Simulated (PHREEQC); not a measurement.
NH3 is added in steps, without added water, to 1 kg of water holding 0.0026 mol/kgw HCl, 0.00036 mol/kgw Li2SO4 and 0.0017 mol/kgw Fe2(SO4)3, at 81 °C. Oxygen alone is held at its pressure in air (log pO2 = -0.68). The system is closed to CO2. Only these solids could form: Goethite.

Base run: PHREEQC, ion-association model, wateq4f.dat. Each further column changes one thing. The table gives Fe in solution (mol/kgw).

```csv
NH3 added (mol),base,database phreeqc.dat,Davies equation for every ion,all activity coefficients set to 1,Debye-Hückel limiting law
0,7.28e-8,7.27e-8,7.14e-8,7.42e-8,7.16e-8
0.005625,1.51e-8,1.51e-8,1.49e-8,1.37e-8,1.52e-8
0.009375,2.52e-9,2.51e-9,2.50e-9,1.89e-9,2.65e-9
0.015,5.08e-13,5.08e-13,5.09e-13,5.00e-13,5.13e-13
0.02063,5.84e-13,5.86e-13,5.85e-13,5.68e-13,5.91e-13
0.02438,6.49e-13,6.52e-13,6.50e-13,6.25e-13,6.58e-13
0.03,7.49e-13,7.53e-13,7.51e-13,7.14e-13,7.61e-13
```

At this temperature some constants are extrapolated from 25 °C, and those without enthalpy data are left unchanged. phreeqc.dat and wateq4f.dat share most of their constants, so their agreement is no independent check.
